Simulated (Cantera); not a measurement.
Adiabatic ignition

An adiabatic, constant-pressure homogeneous reactor starts with CO : H2 : CH4 : O2 : N2 = 1 : 0.13 : 0.033 : 0.574 : 2.16 (molar parts), equivalence ratio 1.1, at 1650 K and 0.345 atm.

Computed with Cantera and GRI-Mech 3.0 (53 species, 325 reactions).

```csv
t (s),T (K),x CO,x H2,x CH4,x H2O2,x CH2O,x C2H2
6.00e-6,1650,0.257,0.0334,0.00847,1.19e-9,3.91e-9,<1e-12
1.33e-5,1650,0.257,0.0334,0.00846,3.29e-9,5.48e-8,<1e-12
2.94e-5,1650,0.257,0.0332,0.00836,9.55e-9,4.19e-6,2.35e-11
6.51e-5,1797,0.239,0.00746,2.53e-5,1.42e-7,5.30e-6,3.27e-9
0.000144,1946,0.167,0.00658,<1e-12,7.62e-8,7.16e-11,<1e-12
0.000319,2094,0.164,0.00689,<1e-12,5.01e-8,6.06e-11,<1e-12
0.000706,2295,0.160,0.00673,<1e-12,3.09e-8,6.16e-11,<1e-12
0.00156,2527,0.150,0.00602,<1e-12,2.57e-8,6.96e-11,<1e-12
0.00346,2702,0.139,0.00527,<1e-12,4.33e-8,8.99e-11,<1e-12
0.00765,2730,0.137,0.00516,<1e-12,4.95e-8,9.90e-11,<1e-12
0.0169,2729,0.137,0.00517,<1e-12,4.92e-8,9.97e-11,<1e-12
0.0375,2729,0.137,0.00517,<1e-12,4.92e-8,9.97e-11,<1e-12
0.0830,2729,0.137,0.00517,<1e-12,4.92e-8,9.97e-11,<1e-12
0.184,2729,0.137,0.00517,<1e-12,4.92e-8,9.97e-11,<1e-12
0.407,2729,0.137,0.00517,<1e-12,4.92e-8,9.97e-11,<1e-12
0.900,2729,0.137,0.00517,<1e-12,4.92e-8,9.97e-11,<1e-12
```
x: mole fraction; the columns are a selection and need not sum to one.

- time of steepest temperature rise = 54.8 µs
- temperature at 0.900 s = 2729 K
- equilibrium temperature = 2729 K
- x(CO) at 0.900 s = 0.137 (gas-phase equilibrium 0.137)
- x(H2) at 0.900 s = 0.00517 (gas-phase equilibrium 0.00517)
- x(CH4) at 0.900 s = <1e-12 (gas-phase equilibrium <1e-12)
